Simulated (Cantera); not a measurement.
Predominance diagram of Ca at 1800 K against the partial pressures of O2 and F2 (log10, bar). Cantera with NASA thermochemical tables; ideal gases at 1 bar, condensed phases pure. Candidates: Ca(l), CaF2(l), CaO(s). Only these pure phases compete in this equilibrium. Not in the tables: oxide halides.

```
log p(F2) \ log p(O2)
        columns: -12, -11.5, -10.9, -10.4, -9.8, -9.3, -8.7, -8.2, -7.6, -7.1, -6.5, -6, -5.5, -4.9, -4.4, -3.8, -3.3, -2.7, -2.2, -1.6, -1.1, -0.5, 0
      1  A A A A A A A A A A A A A A A A A A A A A A A
   -0.9  B B B B B B B B B B B B B B B B B B B B B B B
   -2.8  B B B B B B B B B B B B B B B B B B B B B B B
   -4.8  B B B B B B B B B B B B B B B B B B B B B B B
   -6.7  B B B B B B B B B B B B B B B B B B B B B B B
   -8.6  B B B B B B B B B B B B B B B B B B B B B B B
  -10.5  B B B B B B B B B B B B B B B B B B B B B B B
  -12.5  B B B B B B B B B B B B B B B B B B B B B B B
  -14.4  B B B B B B B B B B B B B B B B B B B B B B C
  -16.3  B B B B B B B B B B B B B B B C C C C C C C C
  -18.2  B B B B B B B B C C C C C C C C C C C C C C C
  -20.2  B C C C C C C C C C C C C C C C C C C C C C C
  -22.1  C C C C C C C C C C C C C C C C C C C C C C C
    -24  C C C C C C C C C C C C C C C C C C C C C C C
```

A: out of reach (another gas would pass 10 bar, or a non-metal would condense); B: CaF2(l); C: CaO(s).
